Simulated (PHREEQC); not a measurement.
## Brackish or sea water: an equilibrium model

Model water analysis in mg/kgw, 20 °C, pH 6.99, pe 12:

```tsv
constituent	mg/kgw
Na	3450
K	1310
Ca	148
Mg	190
Cl	6590
S(6) as SO4	459
Alkalinity as HCO3	2.67
Zn	5.01
Si as SiO2	53.2
Sr	50.6
```

Valence states are taken as typed.

Computed with PHREEQC (ion-association model, wateq4f.dat).

Problem. Give the saturation index SI = log(IAP/K) of Magnesite (MgCO3), Mirabilite (Na2SO4:10H2O), Chalcedony (SiO2), Gypsum (CaSO4:2H2O), Nahcolite (NaHCO3), Quartz (SiO2), before anything precipitates. Which could form?

Solution. Magnesite -2.59; Mirabilite -3.62; Chalcedony +0.58; Gypsum -1.41; Nahcolite -4.92; Quartz +1.03. Supersaturated: Chalcedony, Quartz. (pH 6.99.)
